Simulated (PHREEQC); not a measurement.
**Acid mine or pickling water (model solution)**

Model water analysis in mg/L, 75 °C, pH 3.35, pe 9.6:

```tsv
constituent	mg/L
Na	98.5
K	12.6
Ca	521
Mg	0.405
Cl	161
S(6) as SO4	1330
B	1.51
Al	0.119
```

Valence states are taken as typed.

Model: ion-association model, wateq4f.dat, run in PHREEQC.

Question: Give the saturation index SI = log(IAP/K) of Al(OH)3(a) (Al(OH)3), Boehmite (AlOOH), Gypsum (CaSO4:2H2O), Gibbsite (Al(OH)3), before anything precipitates. Which could form?

Answer: Al(OH)3(a) -4.86; Boehmite -2.47; Gypsum -0.10; Gibbsite -2.56. All of them are undersaturated. (pH 3.35.)

Constants without temperature data keep their 25 °C values here.
